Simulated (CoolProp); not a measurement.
A simple Rankine cycle with diethyl ether: condensing at 295.15 K, boiler at 0.302 MPa, turbine inlet 382.5 K, turbine efficiency 0.6, pump efficiency 0.8, no recuperator. Each further row changes one setting.

Values from CoolProp's reference Helmholtz-energy equation of state, Thol 2014.

| case | thermal efficiency (%) | net work (kJ/kg) | heat in (kJ/kg) | turbine exit temperature (K) | volume ratio over the turbine |
|---|---|---|---|---|---|
| as stated | ? | 36.4 | 518 | ? | 4.66 |
| turbine inlet 402.5 K | ? | 38.6 | 558 | 379.1 | 4.64 |
| condensing temperature 287.15 K | ? | 43.7 | ? | 354.6 | 6.39 |
| boiler pressure 0.211 MPa | ? | 28.7 | 521 | 364.8 | 3.25 |
| turbine efficiency 0.5 | 5.8 | ? | 518 | 362.3 | ? |

Problem. What belongs in the gaps?

Solution. 
- as stated, thermal efficiency (%): 7.0
- as stated, turbine exit temperature (K): 359.0
- turbine inlet 402.5 K, thermal efficiency (%): 6.9
- condensing temperature 287.15 K, thermal efficiency (%): 8.1
- condensing temperature 287.15 K, heat in (kJ/kg): 536
- boiler pressure 0.211 MPa, thermal efficiency (%): 5.5
- turbine efficiency 0.5, net work (kJ/kg): 30.2
- turbine efficiency 0.5, volume ratio over the turbine: 4.71
